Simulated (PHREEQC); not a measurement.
A made-up water analysis in mg/kgw, 25 °C, pH 6.83, pe 11.2:

```
constituent         mg/kgw
------------------  ------
Na                    91.7
K                   0.0128
Ca                     202
Mg                    39.8
Cl                     113
S(6) as SO4           81.8
Alkalinity as HCO3     748
Cu(2)                 1.36
Li                  0.0152
Ba                   0.612
Si as SiO2            16.7
```

Valence states are taken as typed.

Computed with PHREEQC (ion-association model, wateq4f.dat).

The ionic strength comes out as 0.0227 mol/kgw. What activity coefficients do Cl-, Ba+2, Cu+2, HCO3-, Ca+2 get?

Cl- 0.86, Ba+2 0.57, Cu+2 0.58, HCO3- 0.87, Ca+2 0.57.

This is a speciation only: nothing precipitates in the calculation. Examples of supersaturated solids here: Barite, Malachite. Others may be too. Complexes and solids missing from the database can't appear.
